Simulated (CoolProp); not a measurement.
A single-stage vapour-compression cycle with the fluid: evaporating at 220.15 K (dew point), condensing at 289.15 K (bubble point), superheat 5 K, subcooling 5 K, compressor efficiency 0.75, no pressure losses. The same conditions are run with several fluids, on thermodynamics alone (safety and materials aside).

Model: reference Helmholtz-energy equation of state of each fluid (R152A: Outcalt 1996; R1234yf: Lemmon 2022; R407C: Lemmon 2003; R115: Lemmon 2016; R1123: Akasaka 2020; R507A: Lemmon 2003), in CoolProp. Blends and air are pseudo-pure fits.

### Question
Rank R152A, R1234yf, R407C, R115, R1123, R507A by cooling COP, highest first.

### Answer
R152A (1.88), R1234yf (1.75), R507A (1.71), R1123 (1.68), R115 (1.62), R407C (1.60)

```
fluid    pressure ratio  discharge temperature (K)  refrigerating effect (kJ/kg)  volumetric capacity (kJ/m³)
-------  --------------  -------------------------  ----------------------------  ---------------------------
R152A              19.7                      364.2                           254                          209
R1234yf            16.7                      313.9                           117                          229
R407C              21.9                      363.7                           168                          334
R115               13.5                      301.4                          71.0                          314
R1123              11.1                      338.3                           134                          933
R507A              13.5                      324.3                           120                          489
```
